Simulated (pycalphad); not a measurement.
All values are pycalphad results on the COST 507 light-alloy database (1999) (1 atm), not direct measurements. These are 1990s assessments: newer ones move some temperatures and phases. Phase fractions are per mole of atoms.

**Question.** Give the equilibrium state of Si-66Zr (at.%) at 1250 K.

**Answer.** 
```
T = 1250.00 K, P = 101325 Pa, N = 1 mol of atoms
G = -132201 J/mol, H = -52953 J/mol, S = 63.40 J/(mol K)  (SER reference)
chemical potentials (J/mol): Si -200183, Zr -97179
phase             fraction      x(Si)      x(Zr)
SIZR2               0.9000     0.3333     0.6667
SI2ZR3              0.1000     0.4000     0.6000
```

**Question.** Give the equilibrium state of Si-66Zr (at.%) at 2150 K.

**Answer.** 
```
T = 2150.00 K, P = 101325 Pa, N = 1 mol of atoms
G = -197191 J/mol, H = -24893 J/mol, S = 80.14 J/(mol K)  (SER reference)
chemical potentials (J/mol): Si -245362, Zr -172375
phase             fraction      x(Si)      x(Zr)
SIZR2               0.8400     0.3333     0.6667
SI3ZR5              0.1600     0.3750     0.6250
```

Database names, with the compositions (at.%) that they take in these runs: SI3ZR5: Zr 62 Si 38; SIZR2: Zr 67 Si 33; SI2ZR3: Zr 60 Si 40.
